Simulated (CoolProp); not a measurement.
A single-stage vapour-compression cycle with the fluid: evaporating at 292.15 K (dew point), condensing at 321.15 K (bubble point), superheat 5 K, subcooling 2 K, compressor efficiency 0.8, no pressure losses. The same conditions are run with several fluids, on thermodynamics alone (safety and materials aside).

The numbers come from the reference Helmholtz-energy equation of state of each fluid (tetrahydrofuran: Fiedler 2023; R1132(E): Akasaka 2024; n-butane: Bücker 2006; R1234yf: Lemmon 2022; n-perfluorohexane: Gao 2022; carbonyl sulfide: Lemmon 2006) in CoolProp.

Rank tetrahydrofuran, R1132(E), n-butane, R1234yf, n-perfluorohexane, carbonyl sulfide by cooling COP, highest first.

tetrahydrofuran (7.56), n-butane (7.20), carbonyl sulfide (6.85), n-perfluorohexane (6.74), R1234yf (6.63), R1132(E) (6.30)

```tsv
fluid	pressure ratio	discharge temperature (K)	refrigerating effect (kJ/kg)	volumetric capacity (kJ/m³)
tetrahydrofuran	3.30	344.8	408	198
R1132(E)	2.04	340.7	177	8060
n-butane	2.34	326.5	309	1560
R1234yf	2.16	326.7	117	3600
n-perfluorohexane	3.28	321.1	70.1	220
carbonyl sulfide	1.98	352.0	218	6780
```

The compression ends wet for: n-perfluorohexane.
